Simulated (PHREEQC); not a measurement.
PHREEQC input (ion-association model, phreeqc.dat):

```
SOLUTION_MASTER_SPECIES
  Tma  Tma+  0  Tma  74.145  # tetramethylammonium, taken as a free cation
SOLUTION_SPECIES
  Tma+ = Tma+
    -log_k 0
    -gamma 4.0 0
SOLUTION 1
  temp 20
  units mol/kgw
  pH 7 charge
  F 0.0841
  Tma 0.0031
  Si 0.001
  Cl 0.0048
END
```

Output (species under 1e-10 mol/kgw left out):

```
Initial solution 1.

-----------------------------Solution composition------------------------------

	Elements           Molality       Moles

	Cl                4.800e-03   4.800e-03
	F                 8.410e-02   8.410e-02
	Si                1.000e-03   1.000e-03
	Tma               3.100e-03   3.100e-03

----------------------------Description of solution----------------------------

                                       pH  =   2.005      Charge balance
                                       pe  =   4.000
    Specific Conductance (µS/cm,  20°C)  = 3699
                        Density (g/cm³)  =   0.99931
                               Volume (L)  =   1.00280
                        Activity of water  =   0.998
                 Ionic strength (mol/kgw)  =   1.509e-02
                       Mass of water (kg)  =   1.000e+00
                 Total alkalinity (eq/kg)  =  -8.580e-02
                       Temperature (°C)  =  20.00
                  Electrical balance (eq)  =  -2.929e-15
 Percent error, 100*(Cat-|An|)/(Cat+|An|)  =  -0.00
                               Iterations  =  16
                                  Total H  = 1.110942e+02
                                  Total O  = 5.550622e+01

----------------------------Distribution of species----------------------------

                                               Log       Log       Log    mole V
   Species          Molality    Activity  Molality  Activity     Gamma  cm³/mol

   H+              1.099e-02   9.895e-03    -1.959    -2.005    -0.046      0.00
   H2O             5.551e+01   9.984e-01     1.744    -0.001     0.000     18.05
Cl            4.800e-03
   Cl-             4.800e-03   4.239e-03    -2.319    -2.373    -0.054     17.99
F             8.410e-02
   HF              6.933e-02   6.957e-02    -1.159    -1.158     0.002     12.26
   F-              5.809e-03   5.124e-03    -2.236    -2.290    -0.054     -1.30
   HF2-            1.482e-03   1.312e-03    -2.829    -2.882    -0.053     21.89
   SiF6-2          1.000e-03   6.210e-04    -3.000    -3.207    -0.207     42.56
Si            1.000e-03
   SiF6-2          1.000e-03   6.210e-04    -3.000    -3.207    -0.207     42.56
Tma           3.100e-03
   Tma+            3.100e-03   2.741e-03    -2.509    -2.562    -0.054     (0)

------------------------------Saturation indices-------------------------------

  Phase               SI** log IAP   log K(293 K,   1 atm)

  Chalcedony       -8.22    -11.83   -3.61  SiO2
  H2(g)           -12.05    -15.14   -3.09  H2
  H2O(g)           -1.63     -0.00    1.63  H2O
  O2(g)           -60.89    -63.75   -2.85  O2
  Quartz           -7.78    -11.83   -4.06  SiO2
  SiO2(a)          -9.08    -11.83   -2.75  SiO2

**For a gas, SI = log10(fugacity). Fugacity = pressure * phi / 1 atm.
  For ideal gases, phi = 1.
```

Precipitation was switched off in this run. (CH3)4N+ isn't in the database: it is added as a free cation with an ion size of 4 Å. SiF6-2 is the database's only silicon fluoride. Rows of some solids may be left out of the saturation table. The pe isn't typed and stays at its default of 4, so the indices of metals, sulfur and redox gases mean little. The printed conductance leaves out ions that have no diffusion coefficient in the database.
